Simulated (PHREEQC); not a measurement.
PHREEQC input (ion-association model, wateq4f.dat):

```
SOLUTION 1
  temp 25
  units mol/kgw
  pH 7 charge
  S(6) 0.0274
  Cu(2) 0.0044
  Mg 0.023
  Cl 0.005471
  Na 0.0054
END
```

Output (species under 1e-08 mol/kgw left out):

```
Initial solution 1.

-----------------------------Solution composition------------------------------

	Elements           Molality       Moles

	Cl                5.471e-03   5.471e-03
	Cu(2)             4.400e-03   4.400e-03
	Mg                2.300e-02   2.300e-02
	Na                5.400e-03   5.400e-03
	S(6)              2.740e-02   2.740e-02

----------------------------Description of solution----------------------------

                                       pH  =   4.448      Charge balance
                                       pe  =   4.000
                        Activity of water  =   0.999
                 Ionic strength (mol/kgw)  =   7.048e-02
                       Mass of water (kg)  =   1.000e+00
                 Total alkalinity (eq/kg)  =  -7.100e-05
                       Temperature (°C)  =  25.00
                  Electrical balance (eq)  =   1.007e-14
 Percent error, 100*(Cat-|An|)/(Cat+|An|)  =   0.00
                               Iterations  =   9
                                  Total H  = 1.110125e+02
                                  Total O  = 5.561582e+01

----------------------------Distribution of species----------------------------

                                               Log       Log       Log    mole V
   Species          Molality    Activity  Molality  Activity     Gamma  cm³/mol

   H+              4.248e-05   3.567e-05    -4.372    -4.448    -0.076      0.00
   H2O             5.551e+01   9.991e-01     1.744    -0.000     0.000     18.07
Cl            5.471e-03
   Cl-             5.453e-03   4.305e-03    -2.263    -2.366    -0.103     (0)
   CuCl+           1.767e-05   1.402e-05    -4.753    -4.853    -0.100     (0)
   CuCl2           3.189e-08   3.242e-08    -7.496    -7.489     0.007     (0)
Cu(2)         4.400e-03
   Cu+2            2.744e-03   1.210e-03    -2.562    -2.917    -0.356     (0)
   CuSO4           1.638e-03   1.664e-03    -2.786    -2.779     0.007     (0)
   CuCl+           1.767e-05   1.402e-05    -4.753    -4.853    -0.100     (0)
   CuOH+           4.270e-07   3.389e-07    -6.370    -6.470    -0.100     (0)
   Cu2(OH)2+2      1.219e-07   5.026e-08    -6.914    -7.299    -0.385     (0)
   CuCl2           3.189e-08   3.242e-08    -7.496    -7.489     0.007     (0)
   Cu(OH)2         1.951e-08   1.983e-08    -7.710    -7.703     0.007     (0)
Mg            2.300e-02
   Mg+2            1.360e-02   6.048e-03    -1.866    -2.218    -0.352     (0)
   MgSO4           9.398e-03   9.552e-03    -2.027    -2.020     0.007     (0)
Na            5.400e-03
   Na+             5.225e-03   4.197e-03    -2.282    -2.377    -0.095     (0)
   NaSO4-          1.752e-04   1.417e-04    -3.757    -3.849    -0.092     (0)
S(6)          2.740e-02
   SO4-2           1.616e-02   6.737e-03    -1.792    -2.172    -0.380     (0)
   MgSO4           9.398e-03   9.552e-03    -2.027    -2.020     0.007     (0)
   CuSO4           1.638e-03   1.664e-03    -2.786    -2.779     0.007     (0)
   NaSO4-          1.752e-04   1.417e-04    -3.757    -3.849    -0.092     (0)
   HSO4-           2.923e-05   2.337e-05    -4.534    -4.631    -0.097     (0)

------------------------------Saturation indices-------------------------------

  Phase               SI** log IAP   log K(298 K,   1 atm)

  Antlerite        -1.42      6.87    8.29  Cu3(OH)4SO4
  Atacamite        -2.20      5.14    7.34  Cu2(OH)3Cl
  Brochantite      -2.50     12.84   15.34  Cu4(OH)6SO4
  Brucite         -10.16      6.68   16.84  Mg(OH)2
  Chalcanthite     -2.45     -5.09   -2.64  CuSO4:5H2O
  Cu(OH)2          -2.66      5.98    8.64  Cu(OH)2
  CuOCuSO4        -10.64      0.89   11.53  CuO:CuSO4
  CuSO4            -8.10     -5.09    3.01  CuSO4
  Epsomite         -2.25     -4.39   -2.14  MgSO4:7H2O
  H2(g)           -16.90    -20.05   -3.15  H2
  H2O(g)           -1.51     -0.00    1.51  H2O
  Halite           -6.33     -4.74    1.58  NaCl
  Langite          -3.95     12.84   16.79  Cu4(OH)6SO4:H2O
  Melanothallite  -11.38     -7.65    3.73  CuCl2
  Mirabilite       -5.82     -6.93   -1.11  Na2SO4:10H2O
  O2(g)           -49.40    -52.29   -2.89  O2
  Tenorite         -1.64      5.98    7.62  CuO
  Thenardite       -6.75     -6.93   -0.18  Na2SO4

**For a gas, SI = log10(fugacity). Fugacity = pressure * phi / 1 atm.
  For ideal gases, phi = 1.
```

Precipitation was switched off in this run. Rows of some solids may be left out of the saturation table. The pe isn't typed and stays at its default of 4, so the indices of metals, sulfur and redox gases mean little.
